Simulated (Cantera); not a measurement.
A closed system holds: 1 mol CHF3, 0.032 mol F2, equilibrated at 0.133 bar.

Points: T (K) = 1400, 1550, 1700, 1850, 2000, 2150, 2300, 2450, 2600, 2750, 2900.

Cantera's Mixture.equilibrate('TP', solver="vcs", rtol=1e-11, max_steps=5000) on the NASA tables stopped like this:

```
ERROR: FAILURE its = 5001!

*******************************************************************************
CanteraError thrown by MultiPhase::equilibrate:
VCS solver failed. Return code: -1
*******************************************************************************
```

**Question.** What got this run through?

**Answer.** One answer among several that fit: The failure is numerical, not chemical. The same input converged with solver="gibbs", rtol=1e-10, max_steps=50000, and the result passed a check of the equilibrium conditions:
```
log10 of partial pressures in bar; condensed amounts in mol
       T/K        HF         F       CF4       CF2        CF     C(gr)
      1400    -1.056    -6.828    -1.343    -5.737   -11.031     0.484
      1550    -1.056    -5.685    -1.343    -4.727    -9.279    0.4839
      1700    -1.056    -4.744    -1.344    -3.900    -7.840    0.4833
      1850    -1.057    -3.955    -1.348    -3.211    -6.638    0.4805
      2000    -1.061    -3.288    -1.363    -2.634    -5.621    0.4713
      2150    -1.073    -2.721    -1.407    -2.156    -4.756    0.4462
      2300    -1.100    -2.246    -1.519    -1.778    -4.025    0.3921
      2450    -1.149    -1.868    -1.770    -1.525    -3.422    0.3116
      2600    -1.206    -1.595    -2.240    -1.427    -2.953    0.2662
      2750    -1.250    -1.415    -2.912    -1.468    -2.600    0.3139
      2900    -1.283    -1.298    -3.692    -1.594    -2.328    0.4045
```

The gas is ideal and each condensed phase is pure. The tables' values for C2F4 are old estimates; treat these amounts as uncertain. Gases not in the tables: C2F6 and larger saturated fluorocarbons.
